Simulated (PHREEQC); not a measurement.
PHREEQC input (ion-association model, phreeqc.dat):

```
SOLUTION 1
  temp 25
  units mol/kgw
  pH 7 charge
  S(6) 0.082
  Cu(2) 0.082
  Cl 0.01913
  Na 0.00013
END
```

Output (species under 1e-08 mol/kgw left out):

```
Initial solution 1.

-----------------------------Solution composition------------------------------

	Elements           Molality       Moles

	Cl                1.913e-02   1.913e-02
	Cu(2)             8.200e-02   8.200e-02
	Na                1.300e-04   1.300e-04
	S(6)              8.200e-02   8.200e-02

----------------------------Description of solution----------------------------

                                       pH  =   2.153      Charge balance
                                       pe  =   4.000
    Specific Conductance (µS/cm,  25°C)  = 10988
                        Density (g/cm³)  =   1.01019
                               Volume (L)  =   1.00356
                        Activity of water  =   0.997
                 Ionic strength (mol/kgw)  =   1.879e-01
                       Mass of water (kg)  =   1.000e+00
                 Total alkalinity (eq/kg)  =  -1.900e-02
                       Temperature (°C)  =  25.00
                  Electrical balance (eq)  =   3.076e-11
 Percent error, 100*(Cat-|An|)/(Cat+|An|)  =   0.00
                               Iterations  =   8
                                  Total H  = 1.110314e+02
                                  Total O  = 5.583422e+01

----------------------------Distribution of species----------------------------

                                               Log       Log       Log    mole V
   Species          Molality    Activity  Molality  Activity     Gamma  cm³/mol

   H+              8.780e-03   7.024e-03    -2.057    -2.153    -0.097      0.00
   H2O             5.551e+01   9.973e-01     1.744    -0.001     0.000     18.07
Cl            1.913e-02
   Cl-             1.835e-02   1.322e-02    -1.736    -1.879    -0.143     18.45
   CuCl+           7.700e-04   5.567e-04    -3.114    -3.254    -0.141      1.12
   CuCl2           3.784e-06   3.952e-06    -5.422    -5.403     0.019     31.02
Cu(2)         8.200e-02
   Cu+2            4.692e-02   1.565e-02    -1.329    -1.806    -0.477    -25.78
   CuSO4           3.430e-02   3.582e-02    -1.465    -1.446     0.019     13.09
   CuCl+           7.700e-04   5.567e-04    -3.114    -3.254    -0.141      1.12
   CuCl2           3.784e-06   3.952e-06    -5.422    -5.403     0.019     31.02
   CuOH+           3.073e-08   2.222e-08    -7.512    -7.653    -0.141     (0)
Na            1.300e-04
   Na+             1.231e-04   9.241e-05    -3.910    -4.034    -0.124     -0.95
   NaSO4-          6.924e-06   5.192e-06    -5.160    -5.285    -0.125     17.42
S(6)          8.200e-02
   SO4-2           3.747e-02   1.121e-02    -1.426    -1.950    -0.524     16.03
   CuSO4           3.430e-02   3.582e-02    -1.465    -1.446     0.019     13.09
   HSO4-           1.022e-02   7.656e-03    -1.991    -2.116    -0.125     40.64
   NaSO4-          6.924e-06   5.192e-06    -5.160    -5.285    -0.125     17.42

------------------------------Saturation indices-------------------------------

  Phase               SI** log IAP   log K(298 K,   1 atm)

  H2(g)           -12.36    -15.46   -3.10  H2
  H2O(g)           -1.50     -0.00    1.50  H2O
  Halite           -7.48     -5.91    1.57  NaCl
  O2(g)           -58.58    -61.47   -2.89  O2

**For a gas, SI = log10(fugacity). Fugacity = pressure * phi / 1 atm.
  For ideal gases, phi = 1.
```

No solid was allowed to form. Rows of some solids may be left out of the saturation table. The pe isn't typed and stays at its default of 4, so the indices of metals, sulfur and redox gases mean little.
